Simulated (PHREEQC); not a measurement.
PHREEQC input (ion-association model, wateq4f.dat):

```
SOLUTION 1
  temp 25
  units mmol/kgw
  pH 7 charge
  S(6) 3.5
  Mn(2) 3.5
  F 2.8
END
```

Output:

```
Initial solution 1.

-----------------------------Solution composition------------------------------

	Elements           Molality       Moles

	F                 2.800e-03   2.800e-03
	Mn(2)             3.500e-03   3.500e-03
	S(6)              3.500e-03   3.500e-03

----------------------------Description of solution----------------------------

                                       pH  =   3.020      Charge balance
                                       pe  =   4.000
                        Activity of water  =   1.000
                 Ionic strength (mol/kgw)  =   1.250e-02
                       Mass of water (kg)  =   1.000e+00
                 Total alkalinity (eq/kg)  =  -2.800e-03
                       Temperature (°C)  =  25.00
                  Electrical balance (eq)  =  -2.975e-16
 Percent error, 100*(Cat-|An|)/(Cat+|An|)  =  -0.00
                               Iterations  =   7
                                  Total H  = 1.110152e+02
                                  Total O  = 5.552022e+01

----------------------------Distribution of species----------------------------

                                               Log       Log       Log    mole V
   Species          Molality    Activity  Molality  Activity     Gamma  cm³/mol

   H+              1.055e-03   9.555e-04    -2.977    -3.020    -0.043      0.00
   OH-             1.177e-11   1.048e-11   -10.929   -10.980    -0.051     (0)
   H2O             5.551e+01   9.998e-01     1.744    -0.000     0.000     18.07
F             2.800e-03
   HF              1.544e-03   1.548e-03    -2.811    -2.810     0.001     (0)
   F-              1.214e-03   1.080e-03    -2.916    -2.966    -0.051     (0)
   MnF+            1.574e-05   1.409e-05    -4.803    -4.851    -0.048     (0)
   HF2-            7.210e-06   6.418e-06    -5.142    -5.193    -0.051     (0)
   H2F2            6.228e-06   6.246e-06    -5.206    -5.204     0.001     (0)
H(0)          1.289e-17
   H2              6.444e-18   6.463e-18   -17.191   -17.190     0.001     (0)
Mn(2)         3.500e-03
   Mn+2            2.899e-03   1.885e-03    -2.538    -2.725    -0.187     (0)
   MnSO4           5.854e-04   5.871e-04    -3.233    -3.231     0.001     (0)
   MnF+            1.574e-05   1.409e-05    -4.803    -4.851    -0.048     (0)
   MnOH+           5.665e-11   5.070e-11   -10.247   -10.295    -0.048     (0)
   Mn(OH)3-        3.825e-29   3.423e-29   -28.417   -28.466    -0.048     (0)
O(0)          0.000e+00
   O2              0.000e+00   0.000e+00   -58.002   -58.001     0.001     (0)
S(6)          3.500e-03
   SO4-2           2.733e-03   1.751e-03    -2.563    -2.757    -0.193     (0)
   MnSO4           5.854e-04   5.871e-04    -3.233    -3.231     0.001     (0)
   HSO4-           1.821e-04   1.627e-04    -3.740    -3.789    -0.049     (0)

------------------------------Saturation indices-------------------------------

  Phase               SI** log IAP   log K(298 K,   1 atm)

  Birnessite      -26.25     17.35   43.60  MnO2
  H2(g)           -14.04    -17.19   -3.15  H2
  H2O(g)           -1.51     -0.00    1.51  H2O
  Hausmannite     -37.05     23.98   61.03  Mn3O4
  Manganite       -15.01     10.33   25.34  MnOOH
  MnSO4            -8.15     -5.48    2.67  MnSO4
  Nsutite         -25.21     17.35   42.56  MnO2
  O2(g)           -55.11    -58.00   -2.89  O2
  Pyrochroite     -11.89      3.31   15.20  Mn(OH)2
  Pyrolusite      -24.03     17.35   41.38  MnO2

**For a gas, SI = log10(fugacity). Fugacity = pressure * phi / 1 atm.
  For ideal gases, phi = 1.
```

No solid was allowed to form. Rows of some solids may be left out of the saturation table. The pe isn't typed and stays at its default of 4, so the indices of metals, sulfur and redox gases mean little.
